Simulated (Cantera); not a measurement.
A freely propagating, adiabatic, planar premixed flame of C2H6 : O2 : N2 = 1 : 2.69 : 10.1 (molar parts), equivalence ratio 1.3, unburnt at 575 K and 128 Torr; mixture-averaged transport, grid criteria slope 0.08 and curve 0.16, no radiation.

Computed with Cantera and GRI-Mech 3.0 (53 species, 325 reactions). Burning velocities carry a grid error of a few per cent, more on coarse grids.

x: mole fraction of selected species; z is measured from the peak of heat release.

| z (mm) | T (K) | u (m/s) | x C2H6 | x O2 | x HCO | x OH | x NO | x C2H |
|---|---|---|---|---|---|---|---|---|
| -4.65 | 575 | 1.41 | 0.0724 | 0.195 | <1e-8 | <1e-8 | <1e-8 | <1e-8 |
| -3.10 | 577 | 1.42 | 0.0721 | 0.194 | <1e-8 | <1e-8 | <1e-8 | <1e-8 |
| -2.33 | 585 | 1.45 | 0.0716 | 0.192 | <1e-8 | <1e-8 | 3.18e-8 | <1e-8 |
| -1.55 | 648 | 1.63 | 0.0692 | 0.185 | <1e-8 | 7.26e-7 | 3.11e-7 | <1e-8 |
| -0.776 | 1063 | 2.77 | 0.0478 | 0.145 | 2.41e-6 | 4.14e-5 | 3.57e-6 | <1e-8 |
| -0.388 | 1468 | 3.94 | 0.0186 | 0.0994 | 4.68e-5 | 0.000344 | 8.61e-6 | 1.75e-7 |
| 0 | 1828 | 5.03 | 0.00125 | 0.0521 | 0.000118 | 0.00200 | 1.80e-5 | 5.01e-6 |
| 0.388 | 2004 | 5.54 | 8.91e-6 | 0.0235 | 4.90e-5 | 0.00479 | 3.30e-5 | 7.18e-6 |
| 0.776 | 2054 | 5.67 | 1.76e-8 | 0.0114 | 8.17e-6 | 0.00664 | 4.72e-5 | 1.76e-6 |
| 1.55 | 2073 | 5.70 | <1e-8 | … | … | 0.00752 | … | … |
| 3.10 | 2085 | 5.71 | <1e-8 | … | 4.12e-8 | 0.00747 | 6.89e-5 | <1e-8 |
| 6.20 | 2097 | 5.74 | <1e-8 | 0.00351 | 3.87e-8 | 0.00729 | 7.29e-5 | <1e-8 |
| 12.4 | 2117 | 5.78 | <1e-8 | 0.00312 | 3.53e-8 | 0.00698 | 7.91e-5 | <1e-8 |

### Question
Complete the blanks.

### Answer

- 1.55, x O2: 0.00514
- 1.55, x HCO: 1.40e-7
- 1.55, x NO: 6.17e-5
- 1.55, x C2H: 2.76e-8
- 3.10, x O2: 0.00385
